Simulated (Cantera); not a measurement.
Predominance diagram of Cr at 1125 K against the partial pressures of O2 and N2 (log10, bar). Cantera with NASA thermochemical tables; ideal gases at 1 bar, condensed phases pure. Candidates: Cr(s), CrN(s), Cr2N(s), Cr2O3(s). Only these pure phases compete in this equilibrium. 

```
log p(N2) \ log p(O2)
        columns: -38, -36.3, -34.7, -33, -31.4, -29.7, -28.1, -26.4, -24.8, -23.1, -21.5, -19.8, -18.2, -16.5, -14.9, -13.2, -11.6, -9.9, -8.3, -6.6, -5, -3.3, -1.7, 0
      0  A A A A A A A A A B B B B B B B B B B B B B B B
     -2  C C C C C C C C B B B B B B B B B B B B B B B B
     -4  C C C C C C C C B B B B B B B B B B B B B B B B
     -6  D D D D D D D D B B B B B B B B B B B B B B B B
     -8  D D D D D D D D B B B B B B B B B B B B B B B B
    -10  D D D D D D D D B B B B B B B B B B B B B B B B
    -12  D D D D D D D D B B B B B B B B B B B B B B B B
    -14  D D D D D D D D B B B B B B B B B B B B B B B B
    -16  D D D D D D D D B B B B B B B B B B B B B B B B
    -18  D D D D D D D D B B B B B B B B B B B B B B B B
```

A: CrN(s); B: Cr2O3(s); C: Cr2N(s); D: Cr(s).
